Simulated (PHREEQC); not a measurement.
PHREEQC input (ion-association model, wateq4f.dat):

```
SOLUTION_MASTER_SPECIES
  Tma  Tma+  0  Tma  74.145  # tetramethylammonium, taken as a free cation
SOLUTION_SPECIES
  Tma+ = Tma+
    -log_k 0
    -gamma 4.0 0
SOLUTION 1
  temp 25
  units mol/kgw
  pH 7 charge
  Cs 0.0022
  Si 1.1e-06
  Cl 0.22
  Tma 0.22
END
```

Output (species under 1e-12 mol/kgw left out):

```
Initial solution 1.

-----------------------------Solution composition------------------------------

	Elements           Molality       Moles

	Cl                2.200e-01   2.200e-01
	Cs                2.200e-03   2.200e-03
	Si                1.100e-06   1.100e-06
	Tma               2.200e-01   2.200e-01

----------------------------Description of solution----------------------------

                                       pH  =  11.189      Charge balance
                                       pe  =   4.000
                        Activity of water  =   0.992
                 Ionic strength (mol/kgw)  =   2.222e-01
                       Mass of water (kg)  =   1.000e+00
                 Total alkalinity (eq/kg)  =   2.200e-03
                       Temperature (°C)  =  25.00
                  Electrical balance (eq)  =  -1.388e-15
 Percent error, 100*(Cat-|An|)/(Cat+|An|)  =  -0.00
                               Iterations  =   9
                                  Total H  = 1.110146e+02
                                  Total O  = 5.550842e+01

----------------------------Distribution of species----------------------------

                                               Log       Log       Log    mole V
   Species          Molality    Activity  Molality  Activity     Gamma  cm³/mol

   OH-             2.199e-03   1.536e-03    -2.658    -2.814    -0.156     (0)
   H+              8.153e-12   6.470e-12   -11.089   -11.189    -0.100      0.00
   H2O             5.551e+01   9.924e-01     1.744    -0.003     0.000     18.07
Cl            2.200e-01
   Cl-             2.200e-01   1.548e-01    -0.658    -0.810    -0.153     (0)
Cs            2.200e-03
   Cs+             2.200e-03   1.633e-03    -2.658    -2.787    -0.129     (0)
Si            1.100e-06
   H3SiO4-         1.043e-06   7.411e-07    -5.982    -6.130    -0.148     (0)
   H4SiO4          3.089e-08   3.252e-08    -7.510    -7.488     0.022     (0)
   H2SiO4-2        2.602e-08   7.792e-09    -7.585    -8.108    -0.524     (0)
Tma           2.200e-01
   Tma+            2.200e-01   1.563e-01    -0.658    -0.806    -0.148     (0)

------------------------------Saturation indices-------------------------------

  Phase               SI** log IAP   log K(298 K,   1 atm)

  Chalcedony       -3.93     -7.48   -3.55  SiO2
  Cristobalite     -3.89     -7.48   -3.59  SiO2
  H2(g)           -30.38    -33.53   -3.15  H2
  H2O(g)           -1.51     -0.00    1.51  H2O
  O2(g)           -22.44    -25.33   -2.89  O2
  Quartz           -3.50     -7.48   -3.98  SiO2
  Silicagel        -4.46     -7.48   -3.02  SiO2
  SiO2(a)          -4.77     -7.48   -2.71  SiO2

**For a gas, SI = log10(fugacity). Fugacity = pressure * phi / 1 atm.
  For ideal gases, phi = 1.
```

This is a speciation only: nothing precipitates in the calculation. (CH3)4N+ isn't in the database: it is added as a free cation with an ion size of 4 Å. Rows of some solids may be left out of the saturation table. The pe isn't typed and stays at its default of 4, so the indices of metals, sulfur and redox gases mean little.
